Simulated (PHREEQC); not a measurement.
PHREEQC input (ion-association model, wateq4f.dat):

```
SOLUTION 1
  temp 25
  units mol/kgw
  pH 7 charge
  N(5) 0.156033
  Cu(2) 0.078
  Cl 0.57
  Fe(3) 0.19
  C(4) 1 CO2(g) -2
END
```

Output:

```
Initial solution 1.

-----------------------------Solution composition------------------------------

	Elements           Molality       Moles

	C(4)              2.792e-04   2.792e-04  Equilibrium with CO2(g)
	Cl                5.700e-01   5.700e-01
	Cu(2)             7.800e-02   7.800e-02
	Fe(3)             1.900e-01   1.900e-01
	N(5)              1.560e-01   1.560e-01

----------------------------Description of solution----------------------------

                                       pH  =   1.913      Charge balance
                                       pe  =   4.000
                        Activity of water  =   0.986
                 Ionic strength (mol/kgw)  =   8.627e-01
                       Mass of water (kg)  =   1.000e+00
                 Total alkalinity (eq/kg)  =  -3.800e-01
                       Total CO2 (mol/kg)  =   2.792e-04
                       Temperature (°C)  =  25.00
                  Electrical balance (eq)  =  -2.016e-12
 Percent error, 100*(Cat-|An|)/(Cat+|An|)  =  -0.00
                               Iterations  =  22
                                  Total H  = 1.110451e+02
                                  Total O  = 5.599121e+01

----------------------------Distribution of species----------------------------

                                               Log       Log       Log    mole V
   Species          Molality    Activity  Molality  Activity     Gamma  cm³/mol

   H+              1.636e-02   1.223e-02    -1.786    -1.913    -0.126      0.00
   OH-             1.368e-12   8.070e-13   -11.864   -12.093    -0.229     (0)
   H2O             5.551e+01   9.860e-01     1.744    -0.006     0.000     18.07
C(4)          2.792e-04
   CO2             2.791e-04   3.405e-04    -3.554    -3.468     0.086     (0)
   CuHCO3+         1.072e-07   8.255e-08    -6.970    -7.083    -0.114     (0)
   HCO3-           1.843e-08   1.221e-08    -7.734    -7.913    -0.179     (0)
   CuCO3           2.781e-12   3.392e-12   -11.556   -11.470     0.086     (0)
   CO3-2           2.432e-16   4.681e-17   -15.614   -16.330    -0.716     (0)
   Cu(CO3)2-2      5.690e-25   1.999e-25   -24.245   -24.699    -0.454     (0)
Cl            5.700e-01
   Cl-             3.899e-01   2.370e-01    -0.409    -0.625    -0.216     (0)
   FeCl+2          1.095e-01   1.946e-02    -0.961    -1.711    -0.750     (0)
   FeCl2+          2.676e-02   2.060e-02    -1.572    -1.686    -0.114     (0)
   CuCl+           1.407e-02   8.609e-03    -1.852    -2.065    -0.213     (0)
   CuCl2           8.985e-04   1.096e-03    -3.047    -2.960     0.086     (0)
   FeCl3           4.004e-04   4.884e-04    -3.398    -3.311     0.086     (0)
   CuCl3-          1.506e-06   9.217e-07    -5.822    -6.035    -0.213     (0)
   CuCl4-2         6.162e-09   1.095e-09    -8.210    -8.961    -0.750     (0)
Cu(2)         7.800e-02
   Cu+2            6.303e-02   1.349e-02    -1.200    -1.870    -0.669     (0)
   CuCl+           1.407e-02   8.609e-03    -1.852    -2.065    -0.213     (0)
   CuCl2           8.985e-04   1.096e-03    -3.047    -2.960     0.086     (0)
   CuCl3-          1.506e-06   9.217e-07    -5.822    -6.035    -0.213     (0)
   CuHCO3+         1.072e-07   8.255e-08    -6.970    -7.083    -0.114     (0)
   CuOH+           1.778e-08   1.088e-08    -7.750    -7.963    -0.213     (0)
   CuCl4-2         6.162e-09   1.095e-09    -8.210    -8.961    -0.750     (0)
   Cu2(OH)2+2      1.474e-10   5.178e-11    -9.831   -10.286    -0.454     (0)
   CuCO3           2.781e-12   3.392e-12   -11.556   -11.470     0.086     (0)
   Cu(OH)2         1.502e-12   1.832e-12   -11.823   -11.737     0.086     (0)
   Cu(OH)3-        1.156e-23   8.899e-24   -22.937   -23.051    -0.114     (0)
   Cu(CO3)2-2      5.690e-25   1.999e-25   -24.245   -24.699    -0.454     (0)
   Cu(OH)4-2       4.075e-34   1.431e-34   -33.390   -33.844    -0.454     (0)
Fe(3)         1.900e-01
   FeCl+2          1.095e-01   1.946e-02    -0.961    -1.711    -0.750     (0)
   Fe+3            3.736e-02   2.718e-03    -1.428    -2.566    -1.138     (0)
   FeCl2+          2.676e-02   2.060e-02    -1.572    -1.686    -0.114     (0)
   FeOH+2          7.961e-03   1.415e-03    -2.099    -2.849    -0.750     (0)
   Fe2(OH)2+4      3.540e-03   5.387e-05    -2.451    -4.269    -1.818     (0)
   FeCl3           4.004e-04   4.884e-04    -3.398    -3.311     0.086     (0)
   Fe3(OH)4+5      2.941e-04   4.251e-07    -3.531    -6.372    -2.840     (0)
   Fe(OH)2+        5.702e-05   3.777e-05    -4.244    -4.423    -0.179     (0)
   Fe(OH)3         3.215e-10   3.922e-10    -9.493    -9.407     0.086     (0)
   Fe(OH)4-        4.353e-17   2.883e-17   -16.361   -16.540    -0.179     (0)
H(0)          1.736e-15
   H2              8.682e-16   1.059e-15   -15.061   -14.975     0.086     (0)
N(5)          1.560e-01
   NO3-            1.560e-01   8.828e-02    -0.807    -1.054    -0.247     (0)
O(0)          0.000e+00
   O2              0.000e+00   0.000e+00   -62.528   -62.442     0.086     (0)

------------------------------Saturation indices-------------------------------

  Phase               SI** log IAP   log K(298 K,   1 atm)

  Atacamite        -5.99      1.35    7.34  Cu2(OH)3Cl
  Azurite         -17.55    -13.80    3.75  Cu3(OH)2(CO3)2
  CO2(g)           -2.00     -3.47   -1.47  CO2
  Cu(OH)2          -6.70      1.94    8.64  Cu(OH)2
  Cu2(OH)3NO3      -8.31      0.93    9.24  Cu2(OH)3NO3
  CuCO3            -8.57    -18.20   -9.63  CuCO3
  Fe(OH)2.7Cl.3     5.43      2.39   -3.04  Fe(OH)2.7Cl0.3
  Fe(OH)3(a)       -1.74      3.15    4.89  Fe(OH)3
  Goethite          4.16      3.16   -1.00  FeOOH
  H2(g)           -11.83    -14.98   -3.15  H2
  H2O(g)           -1.52     -0.01    1.51  H2O
  Hematite         10.33      6.33   -4.01  Fe2O3
  Maghemite        -0.06      6.33    6.39  Fe2O3
  Malachite       -11.08     -5.93    5.15  Cu2(OH)2CO3
  Melanothallite   -6.85     -3.12    3.73  CuCl2
  O2(g)           -59.55    -62.44   -2.89  O2
  Tenorite         -5.67      1.95    7.62  CuO

**For a gas, SI = log10(fugacity). Fugacity = pressure * phi / 1 atm.
  For ideal gases, phi = 1.
```

No solid was allowed to form. Saturation is exceeded, for instance for Hematite (slow to form), Goethite (slow to form); the values hold only as long as no solid forms. Caution: at this ionic strength the ion-association model is outside its range; a Pitzer model would be the better tool where its parameters exist. Species that the database lacks are ignored. Rows of some solids may be left out of the saturation table. The pe isn't typed and stays at its default of 4, so the indices of metals, sulfur and redox gases mean little.
